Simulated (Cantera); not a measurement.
An adiabatic, constant-volume homogeneous reactor starts with C₂H₄ : O₂ : N₂ = 1 : 8.11 : 30.5 (molar parts), equivalence ratio 0.37, at 1598 K and 375 Torr. Integrator tolerance rtol = 1e-08.

Computed with Cantera and GRI-Mech 3.0 (53 species, 325 reactions). GRI-Mech 3.0 was tuned for natural gas; its chemistry of ethylene as a main component is partial and can be far from experiment.

What does this change do: initial temperature 1598 to 1625 K?


| quantity | before | after |
|---|---|---|
| time of steepest temperature rise | 61.4 µs | 56.1 µs |
| temperature at 0.700 s | 2504 K | 2518 K |
| equilibrium temperature | 2504 K | 2518 K |
| x(C₂H₄) at 0.700 s | <1e-12 (gas-phase equilibrium <1e-12) | <1e-12 (gas-phase equilibrium <1e-12) |
| x(O₂) at 0.700 s | 0.118 (gas-phase equilibrium 0.118) | 0.117 (gas-phase equilibrium 0.117) |
| x(C₂H₆) at 0.700 s | <1e-12 (gas-phase equilibrium <1e-12) | <1e-12 (gas-phase equilibrium <1e-12) |
| x(HO₂) at 0.700 s | 5.86e-6 (gas-phase equilibrium 5.86e-6) | 6.02e-6 (gas-phase equilibrium 6.02e-6) |
| x(CH₃) at 0.700 s | <1e-12 (gas-phase equilibrium <1e-12) | <1e-12 (gas-phase equilibrium <1e-12) |
| x(H) at 0.700 s | 0.000860 (gas-phase equilibrium 0.000860) | 0.000950 (gas-phase equilibrium 0.000950) |

What does this change do: initial temperature 1598 to 1048 K?


| quantity | before | after |
|---|---|---|
| time of steepest temperature rise | 61.4 µs | 12.9 ms |
| temperature at 0.700 s | 2504 K | 2159 K |
| equilibrium temperature | 2504 K | 2156 K |
| x(C₂H₄) at 0.700 s | <1e-12 (gas-phase equilibrium <1e-12) | <1e-12 (gas-phase equilibrium <1e-12) |
| x(O₂) at 0.700 s | 0.118 (gas-phase equilibrium 0.118) | 0.124 (gas-phase equilibrium 0.124) |
| x(C₂H₆) at 0.700 s | <1e-12 (gas-phase equilibrium <1e-12) | <1e-12 (gas-phase equilibrium <1e-12) |
| x(HO₂) at 0.700 s | 5.86e-6 (gas-phase equilibrium 5.86e-6) | 2.45e-6 (gas-phase equilibrium 2.42e-6) |
| x(CH₃) at 0.700 s | <1e-12 (gas-phase equilibrium <1e-12) | <1e-12 (gas-phase equilibrium <1e-12) |
| x(H) at 0.700 s | 0.000860 (gas-phase equilibrium 0.000860) | 4.86e-5 (gas-phase equilibrium 4.75e-5) |
